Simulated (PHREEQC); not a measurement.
PHREEQC input (ion-association model, wateq4f.dat):

```
SOLUTION 1
  temp 25
  units mol/kgw
  pH 7 charge
  Cl 0.0686
  S(6) 0.0089
  Zn 0.0089
  Na 0.0016
END
```

Output (species under 1e-10 mol/kgw left out):

```
Initial solution 1.

-----------------------------Solution composition------------------------------

	Elements           Molality       Moles

	Cl                6.860e-02   6.860e-02
	Na                1.600e-03   1.600e-03
	S(6)              8.900e-03   8.900e-03
	Zn                8.900e-03   8.900e-03

----------------------------Description of solution----------------------------

                                       pH  =   1.294      Charge balance
                                       pe  =   4.000
                        Activity of water  =   0.997
                 Ionic strength (mol/kgw)  =   8.860e-02
                       Mass of water (kg)  =   1.000e+00
                 Total alkalinity (eq/kg)  =  -6.700e-02
                       Temperature (°C)  =  25.00
                  Electrical balance (eq)  =  -2.483e-14
 Percent error, 100*(Cat-|An|)/(Cat+|An|)  =  -0.00
                               Iterations  =   8
                                  Total H  = 1.110794e+02
                                  Total O  = 5.554182e+01

----------------------------Distribution of species----------------------------

                                               Log       Log       Log    mole V
   Species          Molality    Activity  Molality  Activity     Gamma  cm³/mol

   H+              6.118e-02   5.080e-02    -1.213    -1.294    -0.081      0.00
   H2O             5.551e+01   9.975e-01     1.744    -0.001     0.000     18.07
Cl            6.860e-02
   Cl-             6.797e-02   5.255e-02    -1.168    -1.279    -0.112     (0)
   ZnCl+           5.738e-04   4.463e-04    -3.241    -3.350    -0.109     (0)
   ZnCl2           2.406e-05   2.456e-05    -4.619    -4.610     0.009     (0)
   ZnCl3-          1.862e-06   1.448e-06    -5.730    -5.839    -0.109     (0)
   ZnCl4-2         9.754e-08   3.813e-08    -7.011    -7.419    -0.408     (0)
   ZnOHCl          1.056e-10   1.078e-10    -9.976    -9.967     0.009     (0)
Na            1.600e-03
   Na+             1.593e-03   1.258e-03    -2.798    -2.900    -0.102     (0)
   NaSO4-          7.319e-06   5.822e-06    -5.136    -5.235    -0.099     (0)
S(6)          8.900e-03
   HSO4-           5.815e-03   4.562e-03    -2.235    -2.341    -0.105     (0)
   SO4-2           2.382e-03   9.236e-04    -2.623    -3.035    -0.411     (0)
   ZnSO4           6.694e-04   6.832e-04    -3.174    -3.165     0.009     (0)
   Zn(SO4)2-2      1.330e-05   5.129e-06    -4.876    -5.290    -0.414     (0)
   NaSO4-          7.319e-06   5.822e-06    -5.136    -5.235    -0.099     (0)
Zn            8.900e-03
   Zn+2            7.617e-03   3.156e-03    -2.118    -2.501    -0.383     (0)
   ZnSO4           6.694e-04   6.832e-04    -3.174    -3.165     0.009     (0)
   ZnCl+           5.738e-04   4.463e-04    -3.241    -3.350    -0.109     (0)
   ZnCl2           2.406e-05   2.456e-05    -4.619    -4.610     0.009     (0)
   Zn(SO4)2-2      1.330e-05   5.129e-06    -4.876    -5.290    -0.414     (0)
   ZnCl3-          1.862e-06   1.448e-06    -5.730    -5.839    -0.109     (0)
   ZnCl4-2         9.754e-08   3.813e-08    -7.011    -7.419    -0.408     (0)
   ZnOHCl          1.056e-10   1.078e-10    -9.976    -9.967     0.009     (0)

------------------------------Saturation indices-------------------------------

  Phase               SI** log IAP   log K(298 K,   1 atm)

  Bianchite        -3.78     -5.54   -1.76  ZnSO4:6H2O
  Goslarite        -3.58     -5.54   -1.96  ZnSO4:7H2O
  H2(g)           -10.59    -13.74   -3.15  H2
  H2O(g)           -1.51     -0.00    1.51  H2O
  Halite           -5.76     -4.18    1.58  NaCl
  Mirabilite       -7.73     -8.85   -1.11  Na2SO4:10H2O
  O2(g)           -62.01    -64.91   -2.89  O2
  Thenardite       -8.66     -8.84   -0.18  Na2SO4
  Zincite(c)      -11.05      0.09   11.14  ZnO
  Zincosite        -8.55     -5.54    3.01  ZnSO4
  Zn(OH)2-a       -12.36      0.09   12.45  Zn(OH)2
  Zn(OH)2-b       -11.66      0.09   11.75  Zn(OH)2
  Zn(OH)2-c       -12.11      0.09   12.20  Zn(OH)2
  Zn(OH)2-e       -11.41      0.09   11.50  Zn(OH)2
  Zn(OH)2-g       -11.62      0.09   11.71  Zn(OH)2
  Zn2(OH)2SO4     -12.95     -5.45    7.50  Zn2(OH)2SO4
  Zn2(OH)3Cl      -17.60     -2.40   15.20  Zn2(OH)3Cl
  Zn3O(SO4)2      -30.00    -10.98   19.02  ZnO:2ZnSO4
  Zn4(OH)6SO4     -33.68     -5.28   28.40  Zn4(OH)6SO4
  Zn5(OH)8Cl2     -43.22     -4.72   38.50  Zn5(OH)8Cl2
  ZnCl2           -12.09     -5.06    7.03  ZnCl2
  ZnMetal         -36.26    -10.50   25.76  Zn
  ZnO(a)          -11.22      0.09   11.31  ZnO
  ZnSO4:H2O        -4.97     -5.54   -0.57  ZnSO4:H2O

**For a gas, SI = log10(fugacity). Fugacity = pressure * phi / 1 atm.
  For ideal gases, phi = 1.
```

No solid was allowed to form. Complexes and solids missing from the database can't appear. Rows of some solids may be left out of the saturation table. The pe isn't typed and stays at its default of 4, so the indices of metals, sulfur and redox gases mean little.
